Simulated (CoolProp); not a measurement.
The fluid at 293.15 K and 0.0155 MPa is compressed adiabatically to 0.0535 MPa with isentropic efficiency 0.7. The same conditions are run with several fluids, on thermodynamics alone (safety and materials aside).

Computed with CoolProp (reference Helmholtz-energy equation of state of each fluid (n-perfluorohexane: Gao 2022; R1234ze(E): Thol 2016; fluoroethane (R161): Wu 2012; propyne: Polt 1992; sulfur hexafluoride: Guder 2009)). The equations of Platzer and Polt are older, rougher fits.

```
fluid                work (kJ/kg)  final temperature (K)  final phase  final density (kg/m³)
-------------------  ------------  ---------------------  -----------  ---------------------
n-perfluorohexane            12.6                    [?]          [?]                   7.47
R1234ze(E)                    [?]                  337.6          gas                   2.19
fluoroethane (R161)          97.4                  366.5          gas                    [?]
propyne                       117                  366.0          gas                  0.707
sulfur hexafluoride          31.1                    [?]          gas                    [?]
```

Q: What belongs in the gaps?

A: 
- n-perfluorohexane, final temperature (K): 312.7
- n-perfluorohexane, final phase: two-phase, vapour fraction 0.969
- R1234ze(E), work (kJ/kg): 39.6
- fluoroethane (R161), final density (kg/m³): 0.847
- sulfur hexafluoride, final temperature (K): 338.3
- sulfur hexafluoride, final density (kg/m³): 2.79
